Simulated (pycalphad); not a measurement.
An equivalent pycalphad script:

```python
from pycalphad import Database, equilibrium, calculate, variables as v
import numpy as np
db = Database('COST507.tdb')
comps = ['AL', 'SI', 'C', 'VA']
phases = ['AL4C3', 'AL4SIC4', 'AL8SIC7', 'CSI', 'DIAMOND_A4', 'FCC_A1', 'GRAPHITE', 'LIQUID']
eq = equilibrium(db, comps, phases, {v.X('SI'): 0.0214, v.X('C'): 0.0173, v.T: np.arange(1850, 499, -25), v.P: 101325, v.N: 1}, output=['HM', 'SM'])
```

All values are pycalphad results on the COST 507 light-alloy database (1999) (1 atm), not direct measurements. These are 1990s assessments: newer ones move some temperatures and phases. Phase fractions are per mole of atoms.

Results at three of the temperatures:

```
T = 1775.00 K, P = 101325 Pa, N = 1 mol of atoms
G = -107941 J/mol, H = 54586 J/mol, S = 91.56 J/(mol K)  (SER reference)
chemical potentials (J/mol): Al -107842, Si -144581, C -68159
phase             fraction      x(Al)      x(Si)       x(C)
LIQUID              0.9656     0.9752     0.0221     0.0026
AL4C3               0.0344     0.5704     0.0011     0.4286
```

```
T = 1725.00 K, P = 101325 Pa, N = 1 mol of atoms
G = -103389 J/mol, H = 52763 J/mol, S = 90.52 J/(mol K)  (SER reference)
chemical potentials (J/mol): Al -103246, Si -138379, C -68057
phase             fraction      x(Al)      x(Si)       x(C)
LIQUID              0.9633     0.9762     0.0222     0.0016
AL4C3               0.0367     0.5704     0.0010     0.4286
```

```
T = 1125.00 K, P = 101325 Pa, N = 1 mol of atoms
G = -52942 J/mol, H = 33515 J/mol, S = 76.85 J/(mol K)  (SER reference)
chemical potentials (J/mol): Al -52331, Si -67361, C -69060
phase             fraction      x(Al)      x(Si)       x(C)
LIQUID              0.9596     0.9777     0.0223   1.51e-07
AL4C3               0.0404     0.5707   0.000689     0.4286
```

Changes of the phase set, refined by bisection:

```csv
T (°C),phases above,phases below
804.2,AL4C3 + liquid,AL4C3 + AL8SIC7 + liquid
779.9,AL4C3 + AL8SIC7 + liquid,AL8SIC7 + liquid
648.1,AL8SIC7 + liquid,AL8SIC7 + fcc + liquid
604.5,AL8SIC7 + fcc + liquid,AL4SIC4 + fcc + liquid
577.0,AL4SIC4 + fcc + liquid,AL4SIC4 + diamond (Si) + fcc
425 ± 1,AL4SIC4 + diamond (Si) + fcc,AL8SIC7 + diamond (Si) + fcc
```

Database names, with the compositions (at.%) that they take in these runs: AL4C3: Al 57 C 43; AL8SIC7: Al 50 C 44 Si 6; AL4SIC4: Al 44 C 44 Si 11.
